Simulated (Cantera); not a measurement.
# Adiabatic ignition

An adiabatic, constant-pressure homogeneous reactor starts with 13.0 % CH₄, 15.4 % O₂, 70.5 % N₂, 1.03 % H₂O, equivalence ratio 1.7, at 1450 K and 0.890 bar.

Cantera simulation using GRI-Mech 3.0 (53 species, 325 reactions); the numbers are that mechanism's predictions, not measurements.

```
t (s)     T (K)     x CH₄     x O₂    x CH₂O    x H₂O₂    x C₂H₄     x C₂H     x CO₂
--------  -----  --------  -------  --------  --------  --------  --------  --------
2.00e-6    1450     0.130    0.154  4.08e-10  4.24e-10    <1e-12    <1e-12    <1e-12
5.59e-6    1450     0.130    0.154   3.59e-9   2.94e-9    <1e-12    <1e-12    <1e-12
1.56e-5    1450     0.130    0.154   3.07e-8   1.69e-8  1.46e-11    <1e-12  1.52e-12
4.37e-5    1450     0.130    0.154   2.81e-7   6.80e-8  4.71e-10    <1e-12  3.26e-11
0.000122   1450     0.130    0.154   3.07e-6   1.69e-7   1.85e-8    <1e-12   1.04e-9
0.000342   1450     0.130    0.154   3.63e-5   2.04e-7   8.87e-7    <1e-12   4.13e-8
0.000956   1452     0.130    0.153  0.000294   4.07e-7   2.19e-5    <1e-12   9.41e-7
0.00267    1486     0.121    0.148   0.00207   3.46e-6  0.000651  6.38e-12   4.20e-5
0.00748    2506  1.39e-12  9.53e-5   3.21e-9   9.37e-9    <1e-12    <1e-12    0.0227
0.0209     2505  1.41e-12  9.41e-5   3.21e-9   9.29e-9    <1e-12    <1e-12    0.0227
0.0585     2505  1.42e-12  9.39e-5   3.21e-9   9.27e-9    <1e-12    <1e-12    0.0227
0.164      2505  1.42e-12  9.39e-5   3.21e-9   9.27e-9    <1e-12    <1e-12    0.0227
0.457      2505  1.42e-12  9.39e-5   3.21e-9   9.27e-9    <1e-12    <1e-12    0.0227
1.28       2505  1.42e-12  9.39e-5   3.21e-9   9.27e-9    <1e-12    <1e-12    0.0227
3.58       2505  1.42e-12  9.39e-5   3.21e-9   9.27e-9    <1e-12    <1e-12    0.0227
10.0       2505  1.42e-12  9.39e-5   3.21e-9   9.27e-9    <1e-12    <1e-12    0.0227
```
x: mole fraction; the columns are a selection and need not sum to one.

| Item | Value |
|---|---|
| time of steepest temperature rise | 3.41 ms |
| temperature at 10.0 s | 2505 K |
| equilibrium temperature | 2505 K |
| x(CH₄) at 10.0 s | 1.42e-12 (gas-phase equilibrium 1.61e-12) |
| x(O₂) at 10.0 s | 9.39e-5 (gas-phase equilibrium 9.39e-5) |
| x(CH₂O) at 10.0 s | 3.21e-9 (gas-phase equilibrium 3.21e-9) |
